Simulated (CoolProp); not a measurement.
A simple Rankine cycle with diethyl ether: condensing at 297.15 K, boiler at 2.29 MPa, turbine inlet 452.6 K, turbine efficiency 0.6, pump efficiency 0.6, no recuperator. Each further row changes one setting.

Values from CoolProp's reference Helmholtz-energy equation of state, Thol 2014.

| case | thermal efficiency (%) | net work (kJ/kg) | heat in (kJ/kg) | turbine exit temperature (K) | volume ratio over the turbine |
|---|---|---|---|---|---|
| as stated | 13.1 | 78.5 | 598 | 382.1 | 40.6 |
| turbine inlet 472.6 K | 13.1 | 85.4 | 652 | 406.1 | 37.8 |
| condensing temperature 289.15 K | 13.9 | 85.9 | 617 | 378.0 | ? |
| boiler pressure 1.6 MPa | 12.3 | ? | ? | ? | 25.0 |
| turbine efficiency 0.5 | 10.8 | 64.6 | 598 | 389.4 | 41.4 |

Q: Some entries are withheld; supply them.

A: 
- condensing temperature 289.15 K, volume ratio over the turbine: 55.4
- boiler pressure 1.6 MPa, net work (kJ/kg): 76.5
- boiler pressure 1.6 MPa, heat in (kJ/kg): 624
- boiler pressure 1.6 MPa, turbine exit temperature (K): 396.2
